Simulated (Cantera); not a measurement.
A perfectly stirred reactor is fed with 2.05 % C2H6, 0.293 % O2, 97.7 % N2, equivalence ratio 25, at 2.10 bar; it is held at 1350 K, and followed from long to short residence time.

Cantera simulation using GRI-Mech 3.0 (53 species, 325 reactions); the numbers are that mechanism's predictions, not measurements. GRI-Mech 3.0 stops at C3 and has no aromatics, soot or wall deposition, so with more carbon than oxygen in the feed, carbon stays in small species such as C2H2 where larger ones or solid carbon would form.

One state of this run: x C2H6 = 0.000306; x O2 = 0.000191; x C2H2 = 0.0122; x CH4 = 0.00503; x CH2O = 3.57e-6; x H2O2 = 1.86e-9. x: mole fraction; the columns are a selection and need not sum to one.

Which value of τ (s) does it belong to?
(A) 0.064
(B) 0.0039
(C) 0.16
(D) 1.0

C, 0.16
